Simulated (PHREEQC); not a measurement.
PHREEQC input (ion-association model, wateq4f.dat):

```
SOLUTION 1
  temp 80
  units mol/kgw
  pH 7 charge
  Cl 0.059032
  N(-3) 0.059
  Na 0.032032
END
```

Output:

```
Initial solution 1.

-----------------------------Solution composition------------------------------

	Elements           Molality       Moles

	Cl                5.903e-02   5.903e-02
	N(-3)             5.900e-02   5.900e-02
	Na                3.203e-02   3.203e-02

----------------------------Description of solution----------------------------

                                       pH  =   8.005      Charge balance
                                       pe  =   4.000
                        Activity of water  =   0.997
                 Ionic strength (mol/kgw)  =   5.906e-02
                       Mass of water (kg)  =   1.000e+00
                 Total alkalinity (eq/kg)  =   3.200e-02
                       Temperature (°C)  =  80.00
                  Electrical balance (eq)  =  -8.250e-14
 Percent error, 100*(Cat-|An|)/(Cat+|An|)  =  -0.00
                               Iterations  =   6
                                  Total H  = 1.112165e+02
                                  Total O  = 5.550625e+01

----------------------------Distribution of species----------------------------

                                               Log       Log       Log    mole V
   Species          Molality    Activity  Molality  Activity     Gamma  cm³/mol

   OH-             3.158e-05   2.463e-05    -4.501    -4.608    -0.108     (0)
   H+              1.189e-08   9.892e-09    -7.925    -8.005    -0.080      0.00
   H2O             5.551e+01   9.974e-01     1.744    -0.001     0.000     18.54
Cl            5.903e-02
   Cl-             5.903e-02   4.615e-02    -1.229    -1.336    -0.107     (0)
H(0)          8.608e-28
   H2              4.304e-28   4.363e-28   -27.366   -27.360     0.006     (0)
N(-3)         5.900e-02
   NH3             3.197e-02   3.197e-02    -1.495    -1.495     0.000     (0)
   NH4+            2.703e-02   2.140e-02    -1.568    -1.670    -0.102     (0)
Na            3.203e-02
   Na+             3.203e-02   2.544e-02    -1.494    -1.594    -0.100     (0)
O(0)          4.157e-23
   O2              2.079e-23   2.107e-23   -22.682   -22.676     0.006     (0)

------------------------------Saturation indices-------------------------------

  Phase               SI** log IAP   log K(353 K,   1 atm)

  H2(g)           -24.01    -27.36   -3.35  H2
  H2O(g)           -0.31     -0.00    0.31  H2O
  Halite           -4.62     -2.93    1.69  NaCl
  NH3(g)           -2.33     -1.50    0.84  NH3
  O2(g)           -19.57    -22.68   -3.11  O2

**For a gas, SI = log10(fugacity). Fugacity = pressure * phi / 1 atm.
  For ideal gases, phi = 1.
```

This is a speciation only: nothing precipitates in the calculation. Complexes and solids missing from the database can't appear. At this temperature some constants are extrapolated from 25 °C, and those without enthalpy data are left unchanged. Rows of some solids may be left out of the saturation table. The pe isn't typed and stays at its default of 4, so the indices of metals, sulfur and redox gases mean little. Solids whose constants lack an enthalpy keep their 25 °C log K in the table.
